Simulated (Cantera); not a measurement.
A perfectly stirred reactor is fed with C2H4 : O2 : N2 = 1 : 7.14 : 26.9 (molar parts), equivalence ratio 0.42, at 9.87 atm; it is adiabatic with a 550 K inlet, and is followed from long to short residence time, starting on the burning branch (τ in s: 0.081, 0.037, 0.017, 0.0074, 0.0034, 0.0015, 0.00068, 0.00031, 0.00014, 6.2e-05).

Detailed kinetics in Cantera: GRI-Mech 3.0 (53 species, 325 reactions). GRI-Mech 3.0 was tuned for natural gas; its chemistry of ethylene as a main component is partial and can be far from experiment.

Problem. What does this change do: inlet temperature 550 to 800 K?

Solution. 
| quantity | before | after |
|---|---|---|
| blow-out, bracketed by the residence times tried | burning at 0.680 ms, out at 0.310 ms | burning at 62.0 µs, the shortest tried |
| x(C2H4) at τ = 81.0 ms | 5.69e-6 | 1.89e-6 |
| x(O2) at τ = 81.0 ms | 0.118 | 0.118 |
| x(CO) at τ = 81.0 ms | 0.000150 | 8.19e-5 |
| x(C2H6) at τ = 81.0 ms | 9.62e-12 | <1e-12 |
| x(H) at τ = 81.0 ms | 2.14e-7 | 5.98e-7 |
| x(C2H4) at τ = 1.50 ms | 8.39e-5 | 3.18e-5 |
| x(O2) at τ = 1.50 ms | 0.120 | 0.119 |
| x(CO) at τ = 1.50 ms | 0.00284 | 0.00139 |
| x(C2H6) at τ = 1.50 ms | 5.67e-9 | 2.66e-10 |
| x(H) at τ = 1.50 ms | 8.04e-6 | 1.29e-5 |

Problem. What does this change do: 2.7 parts H2O added?

Solution. 
| quantity | before | after |
|---|---|---|
| blow-out, bracketed by the residence times tried | burning at 0.680 ms, out at 0.310 ms | burning at 1.50 ms, out at 0.680 ms |
| x(C2H4) at τ = 81.0 ms | 5.69e-6 | 8.53e-6 |
| x(O2) at τ = 81.0 ms | 0.118 | 0.110 |
| x(CO) at τ = 81.0 ms | 0.000150 | 0.000185 |
| x(C2H6) at τ = 81.0 ms | 9.62e-12 | 1.24e-11 |
| x(H) at τ = 81.0 ms | 2.14e-7 | 1.32e-7 |
| x(C2H4) at τ = 1.50 ms | 8.39e-5 | 0.000275 |
| x(O2) at τ = 1.50 ms | 0.120 | 0.114 |
| x(CO) at τ = 1.50 ms | 0.00284 | 0.00641 |
| x(C2H6) at τ = 1.50 ms | 5.67e-9 | 8.21e-8 |
| x(H) at τ = 1.50 ms | 8.04e-6 | 4.60e-6 |
